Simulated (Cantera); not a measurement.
**Thermodynamics of titanium nitride, carbide and oxide coatings, feed Ti(OiPr)4 + C3H8 + N2 + H2**

A closed system holds: 1 mol Ti(OiPr)4, 0.086 mol C3H8, 19 mol N2, 100 mol H2, held at 1250 K and 10.0 mbar.

These are equilibrium values from Cantera (NASA tables, ideal gas, pure condensed phases), not measurements of a reactor. Candidate condensed phases: C, C6H6, C7H8, C8H18, H2O, Ti, TiC, TiN, TiO, TiO2, Ti2O3, Ti3O5, Ti4O7; 139 gas species. The feed counts by its element totals alone. TiN: taken at fixed stoichiometry. Rates play no part.

- x(H2): 0.835
- x(N2): 0.135
- x(CO): 0.0292
- x(CH4): 7.67e-5
- x(HCN): 4.26e-5
- x(H): 4.42e-6
- x(H2O): 3.68e-6
- n(C(graphite)): 8.24 mol
- n(TiN(s)): 1.00 mol
- gas amount: 136.8 mol
- log10 activity of Ti2O3(s) (absent): -4.75
- log10 activity of Ti3O5(s) (absent): -7.65
- log10 activity of Ti(β) (absent): -7.74
